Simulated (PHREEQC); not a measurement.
A solution holds 0.001 mol H3PO4, 0.0039 mol NaOH, 3.3e-06 mol H4SiO4 and 6.4e-05 mol HI per kg of water, at 30 °C. It is in equilibrium with CO2 at log p = -1 (atm). Otherwise closed; pH follows from the charge balance.

Computed with PHREEQC (ion-association model, wateq4f.dat).

Problem. The ionic strength comes out as 0.00402 mol/kgw. What activity coefficients do HPO4-2, I-, H2PO4-, HCO3-, Na+ get?

Solution. HPO4-2 0.76, I- 0.93, H2PO4- 0.94, HCO3- 0.94, Na+ 0.93.

Precipitation was switched off in this run. Species that the database lacks are ignored. H3PO4, which wateq4f.dat lacks, is added to it with the constant of phreeqc.dat.
